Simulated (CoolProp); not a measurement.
Properties of CF3OCH3 (HFE-143m) along the isobar 0.101 MPa (Tc = 104.8 °C, pc = 3.645 MPa, ω = 0.289).

Model: reference Helmholtz-energy equation of state, Akasaka 2012, in CoolProp.

```json
[
 {"T (°C)": "27.75", "phase": "gas", "cp (kJ/(kg K))": "0.9402", "isothermal compressibility (1/MPa)": "10.15"},
 {"T (°C)": "36.25", "phase": "gas", "cp (kJ/(kg K))": "0.9531", "isothermal compressibility (1/MPa)": "10.12"},
 {"T (°C)": "44.75", "phase": "gas", "cp (kJ/(kg K))": "0.9661", "isothermal compressibility (1/MPa)": "10.10"},
 {"T (°C)": "53.25", "phase": "gas", "cp (kJ/(kg K))": "0.9794", "isothermal compressibility (1/MPa)": "10.08"},
 {"T (°C)": "61.75", "phase": "gas", "cp (kJ/(kg K))": "0.9928", "isothermal compressibility (1/MPa)": "10.06"},
 {"T (°C)": "70.25", "phase": "gas", "cp (kJ/(kg K))": "1.006", "isothermal compressibility (1/MPa)": "10.05"},
 {"T (°C)": "78.75", "phase": "gas", "cp (kJ/(kg K))": "1.020", "isothermal compressibility (1/MPa)": "10.04"},
 {"T (°C)": "87.25", "phase": "gas", "cp (kJ/(kg K))": "1.033", "isothermal compressibility (1/MPa)": "10.02"},
 {"T (°C)": "95.75", "phase": "gas", "cp (kJ/(kg K))": "1.046", "isothermal compressibility (1/MPa)": "10.01"},
 {"T (°C)": "104.35", "phase": "gas", "cp (kJ/(kg K))": "1.060", "isothermal compressibility (1/MPa)": "10.01"},
 {"T (°C)": "112.85", "phase": "gas", "cp (kJ/(kg K))": "1.073", "isothermal compressibility (1/MPa)": "9.997"},
 {"T (°C)": "121.35", "phase": "gas", "cp (kJ/(kg K))": "1.086", "isothermal compressibility (1/MPa)": "9.990"},
 {"T (°C)": "129.85", "phase": "gas", "cp (kJ/(kg K))": "1.099", "isothermal compressibility (1/MPa)": "9.983"},
 {"T (°C)": "138.35", "phase": "gas", "cp (kJ/(kg K))": "1.112", "isothermal compressibility (1/MPa)": "9.977"},
 {"T (°C)": "146.85", "phase": "gas", "cp (kJ/(kg K))": "1.124", "isothermal compressibility (1/MPa)": "9.971"}
]
```
